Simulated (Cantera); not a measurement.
Source: NASA polynomial tables (part measured, part estimated), evaluated in Cantera. Values are per mole of reaction as written; species without (g) are pure solids or liquids, kept so even where they would boil at 1 bar.

Al2O(g) + 2 OH(g) ⇌ H2(g) + Al2O3

| T (K) | ΔH° (kJ) | ΔS° (J/K) | ΔG° (kJ) | log10 K | condensed phases |
|---|---|---|---|---|---|
| 300 | -1609.2 | -438.2 | -1477.8 | 257.30 | Al2O3(s) |
| 2248 | ___ | ___ | ___ | ___ | Al2O3(s) |
| 2348 | -1430.2 | -334.7 | -644.4 | 14.33 | Al2O3(l) |
| 2448 | -1420.7 | -330.7 | -611.1 | 13.04 | Al2O3(l) |
| 2548 | -1411.3 | -327.0 | -578.2 | 11.85 | Al2O3(l) |
| 2648 | -1402.0 | -323.4 | -545.7 | 10.76 | Al2O3(l) |
| 2748 | -1392.6 | -319.9 | -513.5 | 9.76 | Al2O3(l) |
| 2848 | ___ | ___ | ___ | ___ | Al2O3(l) |

Q: What belongs in the gaps?

A: 
- 2248, ΔH° (kJ): -1546.5
- 2248, ΔS° (J/K): -384.7
- 2248, ΔG° (kJ): -681.7
- 2248, log10 K: 15.84
- 2848, ΔH° (kJ): -1383.2
- 2848, ΔS° (J/K): -316.5
- 2848, ΔG° (kJ): -481.7
- 2848, log10 K: 8.83
